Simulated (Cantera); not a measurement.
Input: 1 mol Cu2O, 0.85 mol CO, 5.8 mol N2, 0.39 mol C, held at 1575 °C.

These are equilibrium values from Cantera (NASA tables, ideal gas, pure condensed phases), not measurements of a reactor. Candidate condensed phases: C, Cu, CuO, Cu2O; 27 gas species. Kinetics and transport are ignored.

### Question
Which condensed phases are stable at each of these points (P (Pa)): 10, 68, 460, 3200, 22000, 150000, 1000000?

### Answer
```tsv
P (Pa)	condensed phases	Cu condensed (%)
10	gas only	0.0
68	gas only	0.0
460	Cu(l)	10.2
3200	Cu(l)	89.4
22000	Cu(l)	98.5
150000	Cu(l)	99.8
1000000	Cu(l)	100.0
```

From 0.000100 bar to 0.000680 bar nothing is condensed. From 0.00460 bar to 10.0 bar the condensed part is Cu(l).
